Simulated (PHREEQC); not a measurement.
Make-up at 25 °C: 39 mmol/kgw ZnSO4 and 1.3 mmol/kgw Pb(NO3)2. Closed to the air; pH follows from the charge balance.

All values are PHREEQC results (ion-association model, wateq4f.dat), not measurements.

Task: Give the saturation index SI = log(IAP/K) of Litharge (PbO), Zn(OH)2-e (Zn(OH)2), Zincite(c) (ZnO), Pb(OH)2 (Pb(OH)2), Zn4(OH)6SO4 (Zn4(OH)6SO4), before anything precipitates. Which could form?

Result: Litharge -5.37; Zn(OH)2-e -2.46; Zincite(c) -2.10; Pb(OH)2 -0.80; Zn4(OH)6SO4 -5.47. All of them are undersaturated. (pH 5.54.)
